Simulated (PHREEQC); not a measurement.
H2SO4 is added in steps, without added water, to 1 kg of water holding 0.0017 mol/kgw TMAH, 9.3e-05 mol/kgw K2SiO3 and 5.1e-05 mol/kgw Na2CO3, at 92 °C. Oxygen alone is held at its pressure in air (log pO2 = -0.68). CO2 from the air is kept out. Solids allowed: SiO2(a), Mirabilite, Nahcolite, Natron. Others were left out.

Base run: PHREEQC, ion-association model, wateq4f.dat. Each further column changes one thing. The table gives H3SiO4- (mol/kgw).

```csv
H2SO4 added (mol),base,TMAH left out,Na2CO3 left out,6.4e-05 mol/kgw CsOH added,no solid may form
0,7.09e-5,2.52e-5,7.05e-5,7.14e-5,7.09e-5
0.0008833,1.94e-5,6.29e-11,1.45e-5,2.49e-5,1.94e-5
0.001767,7.54e-11,3.22e-11,7.02e-11,7.91e-11,7.54e-11
0.00265,3.73e-11,2.25e-11,3.60e-11,3.82e-11,3.73e-11
0.003533,2.54e-11,1.75e-11,2.47e-11,2.58e-11,2.54e-11
0.004417,1.95e-11,1.45e-11,1.91e-11,1.97e-11,1.95e-11
0.0053,1.59e-11,1.24e-11,1.56e-11,1.61e-11,1.59e-11
```

(CH3)4N+ isn't in the database: it is added as a free cation with an ion size of 4 Å. At this temperature some constants are extrapolated from 25 °C, and those without enthalpy data are left unchanged. Solids allowed in the column 'Na2CO3 left out': SiO2(a).
